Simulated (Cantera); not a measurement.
Feed: 1 mol SrF2, 0.039 mol HF, 2.1 mol H2, at 1.70 Pa.

Cantera equilibrium calculation (NASA polynomials, part measured and part estimated; ideal gas, pure solids and liquids). Candidate condensed phases: Sr, SrF2; 14 gas species. Rates play no part. All values below are at 852 °C.

Base state: H2 0.982, HF 0.0182, H 1.07e-5 (mole fractions); condensed: SrF2(s).

### Question
What changes in the equilibrium state with this change: SrF2 replaced by CsF?

### Answer
| species | before | after |
|---|---|---|
| H2 | 0.982 | 0.660 |
| CsF | 0 | 0.306 |
| HF | 0.0182 | 0.0235 |
| Cs | 0 | 0.0111 |
| Cs2F2 | 0 | 4.63e-5 |
| H | 1.07e-5 | 8.75e-6 |
| SrF2(s), mol | 1.000 | 0 |
Further candidate phases: Cs, CsF.
